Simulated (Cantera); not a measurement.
Input: 1 mol SiC, a varied amount of H₂, held at 31.0 mbar.

Equilibrium computed with Cantera from the NASA thermochemical tables; the gas is ideal and each condensed phase is pure. Candidate condensed phases: C, C₆H₆, C₇H₈, C₈H₁₈, Si, SiC; 87 gas species. Equilibrium is a limit: real reactors are often held back by kinetics, nucleation or transport.

What condenses at these points (T in °C, n(H₂) in mol): (2327, 2); (2402, 0.37); (1652, 0.37); (2477, 1.8); (1652, 0.57); (2102, 0.77)?


```csv
T (°C),n(H₂) in mol,condensed phases,Si condensed (%)
2327,2,C + SiC,56.5
2402,0.37,C + SiC,78.4
1652,0.37,SiC,100.0
2477,1.8,C,0.0
1652,0.57,SiC,100.0
2102,0.77,SiC,98.8
```
